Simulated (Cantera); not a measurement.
# Ignition delay

Mixture: C2H4 : O2 : N2 = 1 : 2.5 : 9.4 (molar parts), equivalence ratio 1.2, at 390000 Pa, adiabatic and at constant pressure. Ignition delay is the time to a rise of 400 K.

Computed with Cantera and GRI-Mech 3.0 (53 species, 325 reactions). GRI-Mech 3.0 was tuned for natural gas; its chemistry of ethylene as a main component is partial and can be far from experiment.

| T0 (K) | delay (ms) |
|---|---|
| 1125 | 5.82 |
| 1175 | 1.37 |
| 1225 | 0.380 |
| 1275 | 0.121 |
| 1325 | 0.0471 |
| 1375 | 0.0247 |
| 1425 | 0.0158 |

```yaml
apparent activation energy between 1325 and 1425 K: 170 kJ/mol
```
